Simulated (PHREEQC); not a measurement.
## Geothermal or formation water: speciation

A made-up water analysis in mg/kgw, 70 °C, pH 7.17, pe 2.6: Na 3690; K 405; Ca 300; Mg 144; Cl 6650; S(6) as SO4 152; Alkalinity as HCO3 9.36; Ba 2.75.

Cl is adjusted to close the charge balance.
Valence states are taken as typed.

The numbers come from PHREEQC with the ion-association model, wateq4f.dat.

```
Quantity                   Value
-----------------  -------------
ionic strength     0.211 mol/kgw
activity of water          0.994
```

| species | molality | activity | log γ |
|---|---|---|---|
| Cl- | 0.194 | 0.134 | -0.163 |
| Na+ | 0.160 | 0.115 | -0.143 |
| K+ | 0.0103 | 0.00709 | -0.163 |
| Ca+2 | 0.00734 | 0.00210 | -0.543 |
| Mg+2 | 0.00566 | 0.00174 | -0.512 |
| SO4-2 | 0.000917 | 0.000237 | -0.587 |
| MgSO4 | 0.000253 | 0.000266 | 0.021 |
| NaSO4- | 0.000243 | 0.000176 | -0.140 |
| CaSO4 | 0.000137 | 0.000143 | 0.021 |
| HCO3- | 0.000124 | 8.99e-5 | -0.140 |
| KSO4- | 3.23e-5 | 2.34e-5 | -0.140 |
| Ba+2 | 1.94e-5 | 5.13e-6 | -0.578 |
| CO2 | 1.19e-5 | 1.24e-5 | 0.021 |
| NaHCO3 | 5.56e-6 | 5.83e-6 | 0.021 |
| CaHCO3+ | 4.56e-6 | 3.36e-6 | -0.133 |

No solid was allowed to form. The solution is supersaturated, for example in Barite, so a real one may precipitate; this is no full list. At this temperature some constants are extrapolated from 25 °C, and those without enthalpy data are left unchanged.
